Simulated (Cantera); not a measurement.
## Reactions in the system H-O-V

Standard-state values (1 bar) from the NASA 1993 polynomials, evaluated with Cantera. Values are per mole of reaction as written; species without (g) are pure solids or liquids, kept so even where they would boil at 1 bar. VO: taken at fixed stoichiometry.

2 VO + H₂O(g) → V₂O₃ + 2 H(g)

| T (K) | ΔH° (kJ) | ΔS° (J/K) | ΔG° (kJ) | log10 K | condensed phases |
|---|---|---|---|---|---|
| 2023 | 350.2 | 97.7 | 152.6 | -3.94 | VO(s), V₂O₃(s) |
| 2173 | 245.8 | 47.0 | 143.6 | -3.45 | VO(l), V₂O₃(s) |
| 2323 | 251.9 | 49.8 | 136.4 | -3.07 | VO(l), V₂O₃(s) |
| 2473 | 372.3 | 101.2 | 122.1 | -2.58 | VO(l), V₂O₃(l) |
| 2623 | 375.0 | 102.2 | 106.9 | -2.13 | VO(l), V₂O₃(l) |
| 2773 | 377.6 | 103.2 | 91.5 | -1.72 | VO(l), V₂O₃(l) |
